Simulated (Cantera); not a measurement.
Input: 1 mol acetone, 1.2 mol CO2, 3.6 mol N2, held at 0.00133 bar.

Cantera equilibrium calculation (NASA polynomials, part measured and part estimated; ideal gas, pure solids and liquids). Candidate condensed phases: C, C6H6, C7H8, C8H18, H2O; 136 gas species. The feed counts by its element totals alone. The numbers say what is thermodynamically allowed, not how fast it happens. All values below are at 1202 °C.

Base state: N2 0.360, CO 0.340, H2 0.300, HCN 0.000290, H 0.000194 (mole fractions); condensed: C(graphite).

### Question
What changes in the equilibrium state with this change: acetone replaced by CH3OH?

### Answer
```csv
species,before,after
N2,0.360,0.462
CO,0.340,0.226
H2,0.300,0.159
CO2,1.28e-7,0.0561
H2O,2.80e-7,0.0977
HCN,0.000290,<1e-9
H,0.000194,0.000141
"C(graphite), mol",0.797,0
```
